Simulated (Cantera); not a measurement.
# Formation from one mole of O2

Cantera with NASA thermochemical tables; ideal gases at 1 bar, condensed phases pure. Values are per mole of reaction as written; species without (g) are pure solids or liquids, kept so even where they would boil at 1 bar.

Ta + O2(g) ⇌ TaO2(g)

| T (K) | ΔH° (kJ) | ΔS° (J/K) | ΔG° (kJ) | log10 K |
|---|---|---|---|---|
| 375 | -201.6 | 31.4 | -213.4 | 29.72 |
| 475 | -202.4 | 29.5 | -216.4 | 23.80 |
| 575 | -203.1 | 28.2 | -219.3 | 19.92 |
| 675 | -203.7 | 27.2 | -222.0 | 17.18 |
| 775 | -204.4 | 26.3 | -224.7 | 15.15 |
| 875 | -205.0 | 25.4 | -227.3 | 13.57 |
| 975 | -205.7 | 24.7 | -229.8 | 12.31 |
| 1075 | -206.5 | 24.0 | -232.2 | 11.28 |
| 1175 | -207.2 | 23.3 | -234.6 | 10.43 |

1.333 Al + O2(g) ⇌ 0.6667 Al2O3

```csv
T (K),ΔH° (kJ),ΔS° (J/K),ΔG° (kJ),log10 K,condensed phases
375,-1117.5,-210.2,-1038.7,144.69,"Al(s), Al2O3(s)"
475,-1117.5,-210.0,-1017.7,111.91,"Al(s), Al2O3(s)"
575,-1117.0,-209.2,-996.8,90.55,"Al(s), Al2O3(s)"
675,-1116.5,-208.3,-975.9,75.52,"Al(s), Al2O3(s)"
775,-1115.9,-207.5,-955.1,64.37,"Al(s), Al2O3(s)"
875,-1115.4,-206.9,-934.4,55.78,"Al(s), Al2O3(s)"
975,-1129.3,-221.8,-913.1,48.92,"Al(l), Al2O3(s)"
1075,-1128.7,-221.2,-890.9,43.29,"Al(l), Al2O3(s)"
1175,-1128.0,-220.5,-868.8,38.62,"Al(l), Al2O3(s)"
```

Nb + O2(g) ⇌ NbO2(g)

```json
[
 {"T (K)": "375", "ΔH° (kJ)": "-200.7", "ΔS° (J/K)": "29.2", "ΔG° (kJ)": "-211.7", "log10 K": "29.48"},
 {"T (K)": "475", "ΔH° (kJ)": "-201.5", "ΔS° (J/K)": "27.3", "ΔG° (kJ)": "-214.5", "log10 K": "23.58"},
 {"T (K)": "575", "ΔH° (kJ)": "-202.1", "ΔS° (J/K)": "26.1", "ΔG° (kJ)": "-217.1", "log10 K": "19.73"},
 {"T (K)": "675", "ΔH° (kJ)": "-202.7", "ΔS° (J/K)": "25.1", "ΔG° (kJ)": "-219.7", "log10 K": "17.00"},
 {"T (K)": "775", "ΔH° (kJ)": "-203.4", "ΔS° (J/K)": "24.3", "ΔG° (kJ)": "-222.2", "log10 K": "14.97"},
 {"T (K)": "875", "ΔH° (kJ)": "-204.0", "ΔS° (J/K)": "23.5", "ΔG° (kJ)": "-224.6", "log10 K": "13.40"},
 {"T (K)": "975", "ΔH° (kJ)": "-204.7", "ΔS° (J/K)": "22.7", "ΔG° (kJ)": "-226.9", "log10 K": "12.15"},
 {"T (K)": "1075", "ΔH° (kJ)": "-205.4", "ΔS° (J/K)": "22.0", "ΔG° (kJ)": "-229.1", "log10 K": "11.13"},
 {"T (K)": "1175", "ΔH° (kJ)": "-206.2", "ΔS° (J/K)": "21.3", "ΔG° (kJ)": "-231.3", "log10 K": "10.28"}
]
```

1.333 Cr + O2(g) ⇌ 0.6667 Cr2O3

| T (K) | ΔH° (kJ) | ΔS° (J/K) | ΔG° (kJ) | log10 K |
|---|---|---|---|---|
| 375 | -755.5 | -179.6 | -688.1 | 95.85 |
| 475 | -754.2 | -176.8 | -670.3 | 73.71 |
| 575 | -753.2 | -174.7 | -652.7 | 59.29 |
| 675 | -752.1 | -173.0 | -635.3 | 49.16 |
| 775 | -751.1 | -171.5 | -618.1 | 41.66 |
| 875 | -750.1 | -170.4 | -601.0 | 35.88 |
| 975 | -749.3 | -169.5 | -584.0 | 31.29 |
| 1075 | -748.6 | -168.8 | -567.1 | 27.56 |
| 1175 | -748.1 | -168.3 | -550.3 | 24.46 |
